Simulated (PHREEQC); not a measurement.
Predominance of As at 10 °C: total As 0.0002 mol/kgw, in an inert sodium salt; pH is set by adding NaOH or an inert acid, and the ionic strength runs from 0.10 to 0.23 mol/kgw over the map. No CO2 enters from the air. The second axis is pe, inside the stability field of water, with full redox equilibrium. Only these solids could form: Arsenolite, As_native.  Each point names the form that holds most of the As.

Equilibrium calculation in PHREEQC: ion-association model, wateq4f.dat.

Task: Which form predominates at each of these points? (1) pH 3, pe -1 (Eh -0.06 V); (2) pH 5, pe 1 (Eh 0.06 V); (3) pH 5, pe 13 (Eh 0.73 V); (4) pH 1, pe 13 (Eh 0.73 V); (5) pH 13, pe -2 (Eh -0.11 V).

Result: (1) As_native (solid); (2) H3AsO3 (aq); (3) H2AsO4-; (4) H3AsO4 (aq); (5) AsO4-3.

Phases and species missing from the database can't appear, and slow reactions may keep a real system off this map. Away from 25 °C the constants follow the database's enthalpies or fits; those with neither stay at their 25 °C values.
